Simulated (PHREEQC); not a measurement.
Part of a PHREEQC output (ion-association model, phreeqc.dat) (species under 1e-09 mol/kgw left out):

```
Initial solution 1.

-----------------------------Solution composition------------------------------

	Elements           Molality       Moles

	C(4)              1.139e-03   1.139e-03  Equilibrium with CO2(g)
	Cl                2.400e-03   2.400e-03
	Cu(2)             2.400e-03   2.400e-03
	Mn(2)             3.500e-05   3.500e-05
	S(6)              2.435e-03   2.435e-03

----------------------------Description of solution----------------------------

                                       pH  =   2.829      Charge balance
                                       pe  =   4.000
    Specific Conductance (µS/cm,  90°C)  = 3114
                        Density (g/cm³)  =   0.96574
                               Volume (L)  =   1.03602
                        Activity of water  =   1.000
                 Ionic strength (mol/kgw)  =   9.071e-03
                       Mass of water (kg)  =   1.000e+00
                 Total alkalinity (eq/kg)  =  -2.400e-03
                       Total CO2 (mol/kg)  =   1.139e-03
                       Temperature (°C)  =  90.00
                  Electrical balance (eq)  =   1.300e-13
 Percent error, 100*(Cat-|An|)/(Cat+|An|)  =   0.00
                               Iterations  =   9
                                  Total H  = 1.110148e+02
                                  Total O  = 5.551824e+01

----------------------------Distribution of species----------------------------

                                               Log       Log       Log    mole V
   Species          Molality    Activity  Molality  Activity     Gamma  cm³/mol

   H+              1.639e-03   1.484e-03    -2.786    -2.829    -0.043      0.00
   H2O             5.551e+01   9.998e-01     1.744    -0.000     0.000     18.66
C(4)          1.139e-03
   CO2             1.138e-03   1.141e-03    -2.944    -2.943     0.001     38.10
   HCO3-           3.591e-07   3.219e-07    -6.445    -6.492    -0.047     25.30
   CuHCO3+         2.313e-07   2.065e-07    -6.636    -6.685    -0.049     (0)
   (CO2)2          1.053e-07   1.055e-07    -6.978    -6.977     0.001     76.21
Cl            2.400e-03
   Cl-             2.292e-03   2.044e-03    -2.640    -2.690    -0.050     16.94
   CuCl+           1.076e-04   9.606e-05    -3.968    -4.017    -0.049     -7.94
   CuCl2           1.874e-07   1.878e-07    -6.727    -6.726     0.001     70.03
   MnCl+           1.653e-07   1.480e-07    -6.782    -6.830    -0.048      0.19
Cu(2)         2.400e-03
   Cu+2            1.967e-03   1.280e-03    -2.706    -2.893    -0.187    -28.57
   CuSO4           3.247e-04   3.254e-04    -3.489    -3.488     0.001     17.28
   CuCl+           1.076e-04   9.606e-05    -3.968    -4.017    -0.049     -7.94
   CuHCO3+         2.313e-07   2.065e-07    -6.636    -6.685    -0.049     (0)
   CuCl2           1.874e-07   1.878e-07    -6.727    -6.726     0.001     70.03
   Cu2(OH)2+2      1.026e-08   6.513e-09    -7.989    -8.186    -0.197     (0)
   CuOH+           9.664e-09   8.626e-09    -8.015    -8.064    -0.049     (0)
Mn(2)         3.500e-05
   Mn+2            2.732e-05   1.777e-05    -4.564    -4.750    -0.187    -21.21
   MnSO4           7.518e-06   7.534e-06    -5.124    -5.123     0.001      7.65
   MnCl+           1.653e-07   1.480e-07    -6.782    -6.830    -0.048      0.19
S(6)          2.435e-03
   SO4-2           1.341e-03   8.612e-04    -2.873    -3.065    -0.192     14.46
   HSO4-           7.621e-04   6.803e-04    -3.118    -3.167    -0.049     41.16
   CuSO4           3.247e-04   3.254e-04    -3.489    -3.488     0.001     17.28
   MnSO4           7.518e-06   7.534e-06    -5.124    -5.123     0.001      7.65

------------------------------Saturation indices-------------------------------

  Phase               SI** log IAP   log K(363 K,   1 atm)

  CO2(g)           -1.00     -2.94   -1.94  CO2	 Pressure   0.1 atm, phi 1.000
  H2(g)           -13.92    -17.04   -3.12  H2
  H2O(g)           -0.16     -0.00    0.16  H2O
  Hausmannite     -31.45     16.38   47.83  Mn3O4
  Manganite       -17.60      7.74   25.34  MnOOH
  O2(g)           -37.97    -41.08   -3.11  O2
  Pyrochroite     -14.29      0.91   15.20  Mn(OH)2
  Pyrolusite      -18.27     14.56   32.84  MnO2:H2O
  Rhodochrosite    -7.23    -18.55  -11.32  MnCO3

**For a gas, SI = log10(fugacity). Fugacity = pressure * phi / 1 atm.
  For ideal gases, phi = 1.
```

Question: What share of the Cu does its main species hold, and what mean charge does dissolved Cu carry?

Answer: Cu+2 holds 82 % of the Cu; over all its species the charge per Cu is 1.68.

Precipitation was switched off in this run. Away from 25 °C the constants follow the database's enthalpies or fits; those with neither stay at their 25 °C values. Rows of some solids may be left out of the saturation table. The pe isn't typed and stays at its default of 4, so the indices of metals, sulfur and redox gases mean little. Solids whose constants lack an enthalpy keep their 25 °C log K in the table.
